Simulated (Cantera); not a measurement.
Thermodynamics of nitride etching, feed Si3N4 + O2 + N2

Input: 1 mol Si3N4, 5.5 mol O2, 26 mol N2.

Equilibrium computed with Cantera from the NASA thermochemical tables; the gas is ideal and each condensed phase is pure. Candidate condensed phases: Si, SiO2, Si2N2O, Si3N4; 16 gas species. The tables hold silica as quartz up to 1696 K and as liquid above; real silica turns to tridymite and cristobalite and melts near 1996 K. The numbers say what is thermodynamically allowed, not how fast it happens.

Stable condensed phases:

```
T in °C \ P in Pa
              1    6.8     46    320   2200  15000 100000
   1800       A      A      B      B      B      B      B
   1650       A      B      B      B      B      B      B
   1500       B      B      B      B      B      B      B
   1350       B      B      B      B      B      B      B
   1200       B      B      B      B      B      B      B
   1050       B      B      B      B      B      B      B
    900       B      B      B      B      B      B      B
    750       B      B      B      B      B      B      B
    600       B      B      B      B      B      B      B
```

A: gas only; B: SiO2.
